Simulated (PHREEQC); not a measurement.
Part of a PHREEQC output (ion-association model, wateq4f.dat) (species under 1e-09 mol/kgw left out):

```
Initial solution 1.

-----------------------------Solution composition------------------------------

	Elements           Molality       Moles

	Cl                1.350e-04   1.350e-04
	Cu(2)             1.450e-03   1.450e-03
	K                 1.350e-04   1.350e-04
	S(6)              1.450e-03   1.450e-03

----------------------------Description of solution----------------------------

                                       pH  =   5.255      Charge balance
                                       pe  =   4.000
                        Activity of water  =   1.000
                 Ionic strength (mol/kgw)  =   5.209e-03
                       Mass of water (kg)  =   1.000e+00
                 Total alkalinity (eq/kg)  =   8.142e-16
                       Temperature (°C)  =  25.00
                  Electrical balance (eq)  =   1.289e-15
 Percent error, 100*(Cat-|An|)/(Cat+|An|)  =   0.00
                               Iterations  =  10
                                  Total H  = 1.110124e+02
                                  Total O  = 5.551202e+01

----------------------------Distribution of species----------------------------

                                               Log       Log       Log    mole V
   Species          Molality    Activity  Molality  Activity     Gamma  cm³/mol

   H+              5.959e-06   5.557e-06    -5.225    -5.255    -0.030      0.00
   OH-             1.948e-09   1.801e-09    -8.710    -8.744    -0.034     (0)
   H2O             5.551e+01   9.999e-01     1.744    -0.000     0.000     18.07
Cl            1.350e-04
   Cl-             1.347e-04   1.245e-04    -3.871    -3.905    -0.034     (0)
   CuCl+           3.403e-07   3.150e-07    -6.468    -6.502    -0.034     (0)
Cu(2)         1.450e-03
   Cu+2            1.264e-03   9.396e-04    -2.898    -3.027    -0.129     (0)
   CuSO4           1.795e-04   1.797e-04    -3.746    -3.745     0.001     (0)
   CuOH+           1.827e-06   1.691e-06    -5.738    -5.772    -0.034     (0)
   Cu2(OH)2+2      1.704e-06   1.251e-06    -5.769    -5.903    -0.134     (0)
   Cu(OH)2         6.349e-07   6.356e-07    -6.197    -6.197     0.001     (0)
   CuCl+           3.403e-07   3.150e-07    -6.468    -6.502    -0.034     (0)
K             1.350e-04
   K+              1.341e-04   1.240e-04    -3.873    -3.906    -0.034     (0)
   KSO4-           8.802e-07   8.165e-07    -6.055    -6.088    -0.033     (0)
S(6)          1.450e-03
   SO4-2           1.269e-03   9.368e-04    -2.897    -3.028    -0.132     (0)
   CuSO4           1.795e-04   1.797e-04    -3.746    -3.745     0.001     (0)
   KSO4-           8.802e-07   8.165e-07    -6.055    -6.088    -0.033     (0)
   HSO4-           5.464e-07   5.061e-07    -6.262    -6.296    -0.033     (0)

------------------------------Saturation indices-------------------------------

  Phase               SI** log IAP   log K(298 K,   1 atm)

  Antlerite         0.62      8.91    8.29  Cu3(OH)4SO4
  Atacamite        -1.53      5.81    7.34  Cu2(OH)3Cl
  Brochantite       1.05     16.39   15.34  Cu4(OH)6SO4
  Chalcanthite     -3.42     -6.06   -2.64  CuSO4:5H2O
  Cu(OH)2          -1.16      7.48    8.64  Cu(OH)2
  CuOCuSO4        -10.10      1.43   11.53  CuO:CuSO4
  CuSO4            -9.07     -6.06    3.01  CuSO4
  H2(g)           -18.51    -21.66   -3.15  H2
  H2O(g)           -1.51     -0.00    1.51  H2O
  Langite          -0.40     16.39   16.79  Cu4(OH)6SO4:H2O
  Melanothallite  -14.57    -10.84    3.73  CuCl2
  O2(g)           -46.17    -49.06   -2.89  O2
  Tenorite         -0.14      7.48    7.62  CuO

**For a gas, SI = log10(fugacity). Fugacity = pressure * phi / 1 atm.
  For ideal gases, phi = 1.
```

Question: What share of the Cu does its main species hold, and what mean charge does dissolved Cu carry?

Answer: Cu+2 holds 87 % of the Cu; over all its species the charge per Cu is 1.75.

No solid was allowed to form. Examples of supersaturated solids here: Brochantite, Antlerite. Others may be too. Rows of some solids may be left out of the saturation table. The pe isn't typed and stays at its default of 4, so the indices of metals, sulfur and redox gases mean little.
